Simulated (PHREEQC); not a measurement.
PHREEQC input (ion-association model, wateq4f.dat):

```
SOLUTION_SPECIES
  PO4-3 + 3H+ = H3PO4  # constants of phreeqc.dat
    -log_k 21.721
    -delta_h -10.1 kJ
SOLUTION 1
  temp 26
  units mmol/kgw
  pH 3.57
  pe 10.8
  Na 80.5
  K 4.23
  Ca 2.14
  Mg 9.18
  Cl 10.4
  S(6) 48.1
  Pb 0.0827
  P 0.05
  Cu(2) 0.224
  Fe(3) 0.356
  Zn 0.629
END
```

Output:

```
Initial solution 1.

-----------------------------Solution composition------------------------------

	Elements           Molality       Moles

	Ca                2.140e-03   2.140e-03
	Cl                1.040e-02   1.040e-02
	Cu(2)             2.240e-04   2.240e-04
	Fe(3)             3.560e-04   3.560e-04
	K                 4.230e-03   4.230e-03
	Mg                9.180e-03   9.180e-03
	Na                8.050e-02   8.050e-02
	P                 5.000e-05   5.000e-05
	Pb                8.270e-05   8.270e-05
	S(6)              4.810e-02   4.810e-02
	Zn                6.290e-04   6.290e-04

----------------------------Description of solution----------------------------

                                       pH  =   3.570
                                       pe  =  10.800
                        Activity of water  =   0.998
                 Ionic strength (mol/kgw)  =   1.326e-01
                       Mass of water (kg)  =   1.000e+00
                 Total alkalinity (eq/kg)  =  -1.323e-03
                       Temperature (°C)  =  26.00
                  Electrical balance (eq)  =   4.270e-03
 Percent error, 100*(Cat-|An|)/(Cat+|An|)  =   2.36
                               Iterations  =  11
                                  Total H  = 1.110135e+02
                                  Total O  = 5.569897e+01

----------------------------Distribution of species----------------------------

                                               Log       Log       Log    mole V
   Species          Molality    Activity  Molality  Activity     Gamma  cm³/mol

   H+              3.308e-04   2.692e-04    -3.480    -3.570    -0.090      0.00
   OH-             5.410e-11   4.000e-11   -10.267   -10.398    -0.131     (0)
   H2O             5.551e+01   9.975e-01     1.744    -0.001     0.000     18.07
Ca            2.140e-03
   Ca+2            1.150e-03   4.142e-04    -2.939    -3.383    -0.444     (0)
   CaSO4           9.871e-04   1.018e-03    -3.006    -2.992     0.013     (0)
   CaHSO4+         2.123e-06   1.625e-06    -5.673    -5.789    -0.116     (0)
   CaH2PO4+        3.250e-07   2.505e-07    -6.488    -6.601    -0.113     (0)
   CaHPO4          1.207e-09   1.245e-09    -8.918    -8.905     0.013     (0)
   CaOH+           3.269e-13   2.548e-13   -12.486   -12.594    -0.108     (0)
   CaPO4-          1.446e-14   1.115e-14   -13.840   -13.953    -0.113     (0)
Cl            1.040e-02
   Cl-             1.039e-02   7.719e-03    -1.983    -2.112    -0.129     (0)
   PbCl+           3.022e-06   2.313e-06    -5.520    -5.636    -0.116     (0)
   ZnCl+           2.868e-06   2.147e-06    -5.542    -5.668    -0.126     (0)
   CuCl+           1.262e-06   9.446e-07    -5.899    -6.025    -0.126     (0)
   FeCl+2          6.756e-07   2.313e-07    -6.170    -6.636    -0.466     (0)
   PbCl2           2.694e-08   2.778e-08    -7.570    -7.556     0.013     (0)
   ZnCl2           1.690e-08   1.742e-08    -7.772    -7.759     0.013     (0)
   FeCl2+          1.009e-08   7.726e-09    -7.996    -8.112    -0.116     (0)
   CuCl2           3.839e-09   3.958e-09    -8.416    -8.402     0.013     (0)
   PbCl3-          2.239e-10   1.714e-10    -9.650    -9.766    -0.116     (0)
   ZnCl3-          2.028e-10   1.518e-10    -9.693    -9.819    -0.126     (0)
   ZnOHCl          9.085e-11   9.367e-11   -10.042   -10.028     0.013     (0)
   FeCl3           5.784e-12   5.964e-12   -11.238   -11.224     0.013     (0)
   PbCl4-2         1.858e-12   6.380e-13   -11.731   -12.195    -0.464     (0)
   ZnCl4-2         1.729e-12   5.918e-13   -11.762   -12.228    -0.466     (0)
   CuCl3-          1.474e-13   1.103e-13   -12.831   -12.957    -0.126     (0)
   CuCl4-2         1.276e-17   4.368e-18   -16.894   -17.360    -0.466     (0)
Cu(2)         2.240e-04
   Cu+2            1.174e-04   4.330e-05    -3.930    -4.364    -0.433     (0)
   CuSO4           1.053e-04   1.086e-04    -3.977    -3.964     0.013     (0)
   CuCl+           1.262e-06   9.446e-07    -5.899    -6.025    -0.126     (0)
   CuCl2           3.839e-09   3.958e-09    -8.416    -8.402     0.013     (0)
   CuOH+           2.144e-09   1.605e-09    -8.669    -8.795    -0.126     (0)
   Cu(OH)2         1.205e-11   1.243e-11   -10.919   -10.906     0.013     (0)
   Cu2(OH)2+2      3.623e-12   1.244e-12   -11.441   -11.905    -0.464     (0)
   CuCl3-          1.474e-13   1.103e-13   -12.831   -12.957    -0.126     (0)
   CuCl4-2         1.276e-17   4.368e-18   -16.894   -17.360    -0.466     (0)
   Cu(OH)3-        3.625e-21   2.775e-21   -20.441   -20.557    -0.116     (0)
   Cu(OH)4-2       5.976e-30   2.052e-30   -29.224   -29.688    -0.464     (0)
Fe(3)         3.560e-04
   FeSO4+          1.719e-04   1.315e-04    -3.765    -3.881    -0.116     (0)
   FeOH+2          7.125e-05   2.439e-05    -4.147    -4.613    -0.466     (0)
   Fe(SO4)2-       4.601e-05   3.522e-05    -4.337    -4.453    -0.116     (0)
   Fe(OH)2+        4.033e-05   3.109e-05    -4.394    -4.507    -0.113     (0)
   FeH2PO4+2       1.699e-05   6.000e-06    -4.770    -5.222    -0.452     (0)
   Fe+3            6.151e-06   9.612e-07    -5.211    -6.017    -0.806     (0)
   Fe2(OH)2+4      1.105e-06   1.537e-08    -5.957    -7.813    -1.857     (0)
   FeCl+2          6.756e-07   2.313e-07    -6.170    -6.636    -0.466     (0)
   FeHSO4+2        2.759e-07   9.473e-08    -6.559    -7.024    -0.464     (0)
   Fe3(OH)4+5      7.255e-08   9.104e-11    -7.139   -10.041    -2.901     (0)
   Fe(OH)3         1.504e-08   1.550e-08    -7.823    -7.810     0.013     (0)
   FeCl2+          1.009e-08   7.726e-09    -7.996    -8.112    -0.116     (0)
   FeHPO4+         1.862e-09   1.438e-09    -8.730    -8.842    -0.112     (0)
   FeCl3           5.784e-12   5.964e-12   -11.238   -11.224     0.013     (0)
   Fe(OH)4-        7.075e-14   5.454e-14   -13.150   -13.263    -0.113     (0)
H(0)          2.474e-32
   H2              1.237e-32   1.276e-32   -31.908   -31.894     0.013     (0)
K             4.230e-03
   K+              3.902e-03   2.898e-03    -2.409    -2.538    -0.129     (0)
   KSO4-           3.280e-04   2.528e-04    -3.484    -3.597    -0.113     (0)
   KHPO4-          3.944e-11   3.040e-11   -10.404   -10.517    -0.113     (0)
Mg            9.180e-03
   MgSO4           4.758e-03   4.906e-03    -2.323    -2.309     0.013     (0)
   Mg+2            4.420e-03   1.672e-03    -2.355    -2.777    -0.422     (0)
   MgH2PO4+        1.671e-06   1.288e-06    -5.777    -5.890    -0.113     (0)
   MgHPO4          6.588e-09   6.793e-09    -8.181    -8.168     0.013     (0)
   MgOH+           3.132e-11   2.461e-11   -10.504   -10.609    -0.105     (0)
   MgPO4-          7.874e-14   6.070e-14   -13.104   -13.217    -0.113     (0)
Na            8.050e-02
   Na+             7.586e-02   5.810e-02    -1.120    -1.236    -0.116     (0)
   NaSO4-          4.638e-03   3.575e-03    -2.334    -2.447    -0.113     (0)
   NaHPO4-         7.906e-10   6.094e-10    -9.102    -9.215    -0.113     (0)
O(0)          1.037e-28
   O2              5.186e-29   5.347e-29   -28.285   -28.272     0.013     (0)
P             5.000e-05
   H2PO4-          3.009e-05   2.319e-05    -4.522    -4.635    -0.113     (0)
   FeH2PO4+2       1.699e-05   6.000e-06    -4.770    -5.222    -0.452     (0)
   MgH2PO4+        1.671e-06   1.288e-06    -5.777    -5.890    -0.113     (0)
   H3PO4           9.021e-07   9.301e-07    -6.045    -6.031     0.013     (0)
   CaH2PO4+        3.250e-07   2.505e-07    -6.488    -6.601    -0.113     (0)
   HPO4-2          1.572e-08   5.380e-09    -7.804    -8.269    -0.466     (0)
   MgHPO4          6.588e-09   6.793e-09    -8.181    -8.168     0.013     (0)
   FeHPO4+         1.862e-09   1.438e-09    -8.730    -8.842    -0.112     (0)
   CaHPO4          1.207e-09   1.245e-09    -8.918    -8.905     0.013     (0)
   NaHPO4-         7.906e-10   6.094e-10    -9.102    -9.215    -0.113     (0)
   KHPO4-          3.944e-11   3.040e-11   -10.404   -10.517    -0.113     (0)
   MgPO4-          7.874e-14   6.070e-14   -13.104   -13.217    -0.113     (0)
   CaPO4-          1.446e-14   1.115e-14   -13.840   -13.953    -0.113     (0)
   PO4-3           1.026e-16   9.192e-18   -15.989   -17.037    -1.048     (0)
Pb            8.270e-05
   PbSO4           4.887e-05   5.038e-05    -4.311    -4.298     0.013     (0)
   Pb+2            2.139e-05   7.344e-06    -4.670    -5.134    -0.464     (0)
   Pb(SO4)2-2      9.395e-06   3.226e-06    -5.027    -5.491    -0.464     (0)
   PbCl+           3.022e-06   2.313e-06    -5.520    -5.636    -0.116     (0)
   PbCl2           2.694e-08   2.778e-08    -7.570    -7.556     0.013     (0)
   PbOH+           6.933e-10   5.307e-10    -9.159    -9.275    -0.116     (0)
   PbCl3-          2.239e-10   1.714e-10    -9.650    -9.766    -0.116     (0)
   PbCl4-2         1.858e-12   6.380e-13   -11.731   -12.195    -0.464     (0)
   Pb2OH+3         9.667e-13   8.725e-14   -12.015   -13.059    -1.045     (0)
   Pb(OH)2         7.422e-16   7.652e-16   -15.129   -15.116     0.013     (0)
   Pb(OH)3-        4.254e-23   3.256e-23   -22.371   -22.487    -0.116     (0)
   Pb3(OH)4+2      3.331e-25   1.144e-25   -24.477   -24.942    -0.464     (0)
   Pb(OH)4-2       8.051e-31   2.765e-31   -30.094   -30.558    -0.464     (0)
S(6)          4.810e-02
   SO4-2           3.608e-02   1.220e-02    -1.443    -1.914    -0.471     (0)
   MgSO4           4.758e-03   4.906e-03    -2.323    -2.309     0.013     (0)
   NaSO4-          4.638e-03   3.575e-03    -2.334    -2.447    -0.113     (0)
   CaSO4           9.871e-04   1.018e-03    -3.006    -2.992     0.013     (0)
   HSO4-           4.311e-04   3.263e-04    -3.365    -3.486    -0.121     (0)
   KSO4-           3.280e-04   2.528e-04    -3.484    -3.597    -0.113     (0)
   ZnSO4           2.764e-04   2.850e-04    -3.558    -3.545     0.013     (0)
   FeSO4+          1.719e-04   1.315e-04    -3.765    -3.881    -0.116     (0)
   CuSO4           1.053e-04   1.086e-04    -3.977    -3.964     0.013     (0)
   Zn(SO4)2-2      8.167e-05   2.804e-05    -4.088    -4.552    -0.464     (0)
   PbSO4           4.887e-05   5.038e-05    -4.311    -4.298     0.013     (0)
   Fe(SO4)2-       4.601e-05   3.522e-05    -4.337    -4.453    -0.116     (0)
   Pb(SO4)2-2      9.395e-06   3.226e-06    -5.027    -5.491    -0.464     (0)
   CaHSO4+         2.123e-06   1.625e-06    -5.673    -5.789    -0.116     (0)
   FeHSO4+2        2.759e-07   9.473e-08    -6.559    -7.024    -0.464     (0)
Zn            6.290e-04
   ZnSO4           2.764e-04   2.850e-04    -3.558    -3.545     0.013     (0)
   Zn+2            2.681e-04   9.887e-05    -3.572    -4.005    -0.433     (0)
   Zn(SO4)2-2      8.167e-05   2.804e-05    -4.088    -4.552    -0.464     (0)
   ZnCl+           2.868e-06   2.147e-06    -5.542    -5.668    -0.126     (0)
   ZnCl2           1.690e-08   1.742e-08    -7.772    -7.759     0.013     (0)
   ZnOH+           5.661e-10   4.334e-10    -9.247    -9.363    -0.116     (0)
   ZnCl3-          2.028e-10   1.518e-10    -9.693    -9.819    -0.126     (0)
   ZnOHCl          9.085e-11   9.367e-11   -10.042   -10.028     0.013     (0)
   ZnCl4-2         1.729e-12   5.918e-13   -11.762   -12.228    -0.466     (0)
   Zn(OH)2         1.658e-14   1.710e-14   -13.780   -13.767     0.013     (0)
   Zn(OH)3-        2.618e-22   2.004e-22   -21.582   -21.698    -0.116     (0)
   Zn(OH)4-2       3.428e-31   1.177e-31   -30.465   -30.929    -0.464     (0)

------------------------------Saturation indices-------------------------------

  Phase               SI** log IAP   log K(299 K,   1 atm)

  Anglesite         0.74     -7.05   -7.78  PbSO4
  Antlerite        -9.02     -0.73    8.29  Cu3(OH)4SO4
  Atacamite        -7.43     -0.13    7.29  Cu2(OH)3Cl
  Bianchite        -4.16     -5.92   -1.77  ZnSO4:6H2O
  Brochantite     -13.29      2.05   15.34  Cu4(OH)6SO4
  Brucite         -12.41      4.36   16.77  Mg(OH)2
  Chalcanthite     -3.65     -6.28   -2.64  CuSO4:5H2O
  Clpyromorphite    5.54    -78.89  -84.43  Pb5(PO4)3Cl
  Cotunnite        -4.60     -9.36   -4.76  PbCl2
  Cu(OH)2          -5.83      2.77    8.60  Cu(OH)2
  Cu3(PO4)2       -10.31    -47.16  -36.85  Cu3(PO4)2
  Cu3(PO4)2:3H2O  -12.05    -47.17  -35.12  Cu3(PO4)2:3H2O
  CuOCuSO4        -14.94     -3.50   11.44  CuO:CuSO4
  CuSO4            -9.24     -6.28    2.97  CuSO4
  Epsomite         -2.56     -4.70   -2.13  MgSO4:7H2O
  Fe(OH)2.7Cl.3     6.03      2.99   -3.04  Fe(OH)2.7Cl0.3
  Fe(OH)3(a)       -0.20      4.69    4.89  Fe(OH)3
  Goethite          5.73      4.69   -1.04  FeOOH
  Goslarite        -3.97     -5.93   -1.95  ZnSO4:7H2O
  Gypsum           -0.72     -5.30   -4.58  CaSO4:2H2O
  H2(g)           -28.74    -31.89   -3.15  H2
  H2O(g)           -1.49     -0.00    1.48  H2O
  Halite           -4.93     -3.35    1.58  NaCl
  Hematite         13.47      9.38   -4.08  Fe2O3
  Hxypyromorphite -10.42    -73.21  -62.79  Pb5(PO4)3OH
  Hydroxyapatite  -23.93    -27.44   -3.51  Ca5(PO4)3OH
  Jarosite(ss)      6.66     -3.17   -9.83  (K0.77Na0.03H0.2)Fe3(SO4)2(OH)6
  Jarosite-K        6.28     -3.00   -9.29  KFe3(SO4)2(OH)6
  Jarosite-Na       3.67     -1.70   -5.37  NaFe3(SO4)2(OH)6
  JarositeH         1.49     -4.04   -5.53  (H3O)Fe3(SO4)2(OH)6
  Langite         -14.65      2.04   16.69  Cu4(OH)6SO4:H2O
  Larnakite        -4.75     -5.04   -0.30  PbO:PbSO4
  Litharge        -10.68      2.00   12.68  PbO
  Maghemite         3.00      9.38    6.39  Fe2O3
  Massicot        -10.86      2.00   12.87  PbO
  Melanothallite  -12.29     -8.59    3.70  CuCl2
  Minium          -38.68     34.75   73.44  Pb3O4
  Mirabilite       -3.33     -4.40   -1.07  Na2SO4:10H2O
  O2(g)           -25.37    -28.27   -2.90  O2
  Pb(OH)2          -6.11      2.00    8.12  Pb(OH)2
  Pb2O(OH)2       -22.19      4.01   26.20  PbO:Pb(OH)2
  Pb2O3           -28.29     32.75   61.04  Pb2O3
  Pb3O2SO4        -13.39     -3.04   10.35  PbSO4:2PbO
  Pb4(OH)6SO4     -22.14     -1.04   21.10  Pb4(OH)6SO4
  Pb4O3SO4        -23.05     -1.03   22.01  PbSO4:3PbO
  PbHPO4           -1.96    -13.40  -11.44  PbHPO4
  PbMetal         -31.01    -26.73    4.27  Pb
  PbO:0.3H2O      -10.98      2.00   12.98  PbO:0.33H2O
  Plattnerite     -18.38     30.74   49.13  PbO2
  Portlandite     -18.97      3.76   22.72  Ca(OH)2
  Strengite         3.35    -23.06  -26.40  FePO4:2H2O
  Tenorite         -4.81      2.78    7.58  CuO
  Thenardite       -4.20     -4.39   -0.18  Na2SO4
  Tsumebite       -11.17    -20.96   -9.79  Pb2CuPO4(OH)3:3H2O
  Zincite(c)       -7.95      3.13   11.09  ZnO
  Zincosite        -8.88     -5.92    2.96  ZnSO4
  Zn(OH)2-a        -9.32      3.13   12.45  Zn(OH)2
  Zn(OH)2-b        -8.62      3.13   11.75  Zn(OH)2
  Zn(OH)2-c        -9.07      3.13   12.20  Zn(OH)2
  Zn(OH)2-e        -8.37      3.13   11.50  Zn(OH)2
  Zn(OH)2-g        -8.58      3.13   11.71  Zn(OH)2
  Zn2(OH)2SO4     -10.29     -2.79    7.50  Zn2(OH)2SO4
  Zn2(OH)3Cl      -14.62      0.58   15.20  Zn2(OH)3Cl
  Zn3(PO4)2:4w    -14.05    -46.09  -32.04  Zn3(PO4)2:4H2O
  Zn3O(SO4)2      -27.57     -8.70   18.87  ZnO:2ZnSO4
  Zn4(OH)6SO4     -24.92      3.48   28.40  Zn4(OH)6SO4
  Zn5(OH)8Cl2     -34.20      4.30   38.50  Zn5(OH)8Cl2
  ZnCl2           -15.22     -8.23    6.99  ZnCl2
  ZnMetal         -51.27    -25.60   25.67  Zn
  ZnO(a)           -8.18      3.13   11.31  ZnO
  ZnSO4:H2O        -5.32     -5.92   -0.60  ZnSO4:H2O

**For a gas, SI = log10(fugacity). Fugacity = pressure * phi / 1 atm.
  For ideal gases, phi = 1.
```

No solid was allowed to form. Saturation is exceeded, for instance for Strengite, Clpyromorphite; the values hold only as long as no solid forms. Complexes and solids missing from the database can't appear. H3PO4, which wateq4f.dat lacks, is added to it with the constant of phreeqc.dat. The database has no phosphate complexes of Pb, Cu, Zn. Rows of some solids may be left out of the saturation table.
